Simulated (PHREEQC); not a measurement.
Part of a PHREEQC output (ion-association model, phreeqc.dat) (species under 1e-09 mol/kgw left out):

```
Initial solution 1.

-----------------------------Solution composition------------------------------

	Elements           Molality       Moles

	B                 4.300e-03   4.300e-03
	Cl                9.900e-02   9.900e-02
	Cu(2)             1.600e-03   1.600e-03
	F                 1.720e-02   1.720e-02
	Na                9.900e-02   9.900e-02

----------------------------Description of solution----------------------------

                                       pH  =   2.811      Charge balance
                                       pe  =   4.000
    Specific Conductance (µS/cm,  25°C)  = 11095
                        Density (g/cm³)  =   1.00161
                               Volume (L)  =   1.00471
                        Activity of water  =   0.996
                 Ionic strength (mol/kgw)  =   1.053e-01
                       Mass of water (kg)  =   1.000e+00
                 Total alkalinity (eq/kg)  =  -1.400e-02
                       Temperature (°C)  =  25.00
                  Electrical balance (eq)  =   1.863e-13
 Percent error, 100*(Cat-|An|)/(Cat+|An|)  =   0.00
                               Iterations  =  13
                                  Total H  = 1.110210e+02
                                  Total O  = 5.550996e+01

----------------------------Distribution of species----------------------------

                                               Log       Log       Log    mole V
   Species          Molality    Activity  Molality  Activity     Gamma  cm³/mol

   H+              1.878e-03   1.546e-03    -2.726    -2.811    -0.084      0.00
   H2O             5.551e+01   9.964e-01     1.744    -0.002     0.000     18.07
B             4.300e-03
   BF4-            2.777e-03   2.161e-03    -2.556    -2.665    -0.109     (0)
   H3BO3           1.033e-03   1.058e-03    -2.986    -2.975     0.011     39.23
   BF3OH-          3.375e-04   2.627e-04    -3.472    -3.581    -0.109     (0)
   BF2(OH)2-       1.524e-04   1.186e-04    -3.817    -3.926    -0.109     (0)
   BF(OH)3-        7.044e-07   5.483e-07    -6.152    -6.261    -0.109     (0)
Cl            9.900e-02
   Cl-             9.884e-02   7.541e-02    -1.005    -1.123    -0.118     18.35
   CuCl+           1.495e-04   1.145e-04    -3.825    -3.941    -0.116      0.96
   CuCl2           4.524e-06   4.635e-06    -5.344    -5.334     0.011     31.02
   CuCl3-          1.620e-09   1.240e-09    -8.791    -8.907    -0.116     (0)
Cu(2)         1.600e-03
   Cu+2            1.429e-03   5.639e-04    -2.845    -3.249    -0.404    -25.94
   CuCl+           1.495e-04   1.145e-04    -3.825    -3.941    -0.116      0.96
   CuF+            1.716e-05   1.336e-05    -4.765    -4.874    -0.109     (0)
   CuCl2           4.524e-06   4.635e-06    -5.344    -5.334     0.011     31.02
   CuOH+           4.747e-09   3.634e-09    -8.324    -8.440    -0.116     (0)
   CuCl3-          1.620e-09   1.240e-09    -8.791    -8.907    -0.116     (0)
F             1.720e-02
   HF              2.946e-03   3.018e-03    -2.531    -2.520     0.011     12.50
   BF4-            2.777e-03   2.161e-03    -2.556    -2.665    -0.109     (0)
   F-              1.718e-03   1.301e-03    -2.765    -2.886    -0.121     -1.04
   BF3OH-          3.375e-04   2.627e-04    -3.472    -3.581    -0.109     (0)
   BF2(OH)2-       1.524e-04   1.186e-04    -3.817    -3.926    -0.109     (0)
   NaF             5.657e-05   5.796e-05    -4.247    -4.237     0.011      7.26
   HF2-            1.936e-05   1.507e-05    -4.713    -4.822    -0.109     22.34
   CuF+            1.716e-05   1.336e-05    -4.765    -4.874    -0.109     (0)
   BF(OH)3-        7.044e-07   5.483e-07    -6.152    -6.261    -0.109     (0)
Na            9.900e-02
   Na+             9.894e-02   7.739e-02    -1.005    -1.111    -0.107     -1.08
   NaF             5.657e-05   5.796e-05    -4.247    -4.237     0.011      7.26

------------------------------Saturation indices-------------------------------

  Phase               SI** log IAP   log K(298 K,   1 atm)

  H2(g)           -13.67    -16.77   -3.10  H2
  H2O(g)           -1.50     -0.00    1.50  H2O
  Halite           -3.80     -2.23    1.57  NaCl
  O2(g)           -55.95    -58.84   -2.89  O2

**For a gas, SI = log10(fugacity). Fugacity = pressure * phi / 1 atm.
  For ideal gases, phi = 1.
```

Q: What share of the F does its main species hold, and what mean charge does dissolved F carry?

A: BF4- holds 65 % of the F; over all its species the charge per F is -0.29.

This is a speciation only: nothing precipitates in the calculation. Real BF4- forms and hydrolyses slowly; the run takes it at equilibrium. Rows of some solids may be left out of the saturation table. The pe isn't typed and stays at its default of 4, so the indices of metals, sulfur and redox gases mean little.
